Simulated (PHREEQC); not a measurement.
PHREEQC input (ion-association model, phreeqc.dat):

```
SOLUTION 1
  temp 68
  units mol/kgw
  pH 7 charge
  F 0.96
  N(-3) 0.36
  Si 0.12
  P 0.00045
  Cl 0.17
END
```

Output (species under 1e-08 mol/kgw left out):

```
Initial solution 1.

-----------------------------Solution composition------------------------------

	Elements           Molality       Moles

	Cl                1.700e-01   1.700e-01
	F                 9.600e-01   9.600e-01
	N(-3)             3.600e-01   3.600e-01
	P                 4.500e-04   4.500e-04
	Si                1.200e-01   1.200e-01

----------------------------Description of solution----------------------------

                                       pH  =   1.379      Charge balance
                                       pe  =   4.000
    Specific Conductance (µS/cm,  68°C)  = 87298
                        Density (g/cm³)  =   0.99436
                               Volume (L)  =   1.04033
                        Activity of water  =   0.984
                 Ionic strength (mol/kgw)  =   5.360e-01
                       Mass of water (kg)  =   1.000e+00
                 Total alkalinity (eq/kg)  =  -7.705e-01
                       Temperature (°C)  =  68.00
                  Electrical balance (eq)  =  -1.055e-15
 Percent error, 100*(Cat-|An|)/(Cat+|An|)  =  -0.00
                               Iterations  =  14
                                  Total H  = 1.127438e+02
                                  Total O  = 5.550802e+01

----------------------------Distribution of species----------------------------

                                               Log       Log       Log    mole V
   Species          Molality    Activity  Molality  Activity     Gamma  cm³/mol

   H+              5.597e-02   4.182e-02    -1.252    -1.379    -0.127      0.00
   H2O             5.551e+01   9.840e-01     1.744    -0.007     0.000     18.40
Cl            1.700e-01
   Cl-             1.700e-01   1.058e-01    -0.770    -0.975    -0.206     18.75
F             9.600e-01
   HF              2.312e-01   2.616e-01    -0.636    -0.582     0.054     13.71
   SiF6-2          1.200e-01   2.236e-02    -0.921    -1.651    -0.730     46.59
   F-              2.995e-03   1.811e-03    -2.524    -2.742    -0.219     -1.10
   HF2-            2.903e-03   2.077e-03    -2.537    -2.683    -0.145     23.51
N(-3)         3.600e-01
   NH4+            3.600e-01   2.016e-01    -0.444    -0.696    -0.252     18.70
   NH3             3.400e-08   3.846e-08    -7.469    -7.415     0.054     24.67
P             4.500e-04
   H3PO4           3.828e-04   4.331e-04    -3.417    -3.363     0.054     48.85
   H2PO4-          6.720e-05   4.494e-05    -4.173    -4.347    -0.175     33.84
Si            1.200e-01
   SiF6-2          1.200e-01   2.236e-02    -0.921    -1.651    -0.730     46.59

------------------------------Saturation indices-------------------------------

  Phase               SI** log IAP   log K(341 K,   1 atm)

  Chalcedony       -5.26     -8.37   -3.12  SiO2
  H2(g)           -10.93    -14.07   -3.14  H2
  H2O(g)           -0.56     -0.01    0.55  H2O
  NH3(g)           -8.45     -7.41    1.03  NH3
  O2(g)           -49.04    -52.13   -3.08  O2
  Quartz           -4.95     -8.37   -3.43  SiO2
  SiO2(a)          -5.97     -8.37   -2.40  SiO2

**For a gas, SI = log10(fugacity). Fugacity = pressure * phi / 1 atm.
  For ideal gases, phi = 1.
```

No solid was allowed to form. Away from 25 °C the constants follow the database's enthalpies or fits; those with neither stay at their 25 °C values. SiF6-2 is the database's only silicon fluoride. Rows of some solids may be left out of the saturation table. The pe isn't typed and stays at its default of 4, so the indices of metals, sulfur and redox gases mean little. The printed conductance leaves out ions that have no diffusion coefficient in the database. Solids whose constants lack an enthalpy keep their 25 °C log K in the table.
